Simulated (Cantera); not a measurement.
## Reactions in the system Ca-Cl-O

Standard-state values (1 bar) from the NASA 1993 polynomials, evaluated with Cantera. Values are per mole of reaction as written; species without (g) are pure solids or liquids, kept so even where they would boil at 1 bar.

CaO + Cl2(g) ⇌ CaCl2 + O(g)

```csv
T (K),ΔH° (kJ),ΔS° (J/K),ΔG° (kJ),log10 K
1600,144.2,62.4,44.4,-1.45
1650,145.6,63.3,41.2,-1.30
1700,147.1,64.1,38.0,-1.17
1750,148.5,64.9,34.8,-1.04
1800,149.8,65.7,31.5,-0.92
1850,151.2,66.5,28.2,-0.80
1900,152.6,67.2,24.9,-0.68
1950,153.9,67.9,21.5,-0.58
```
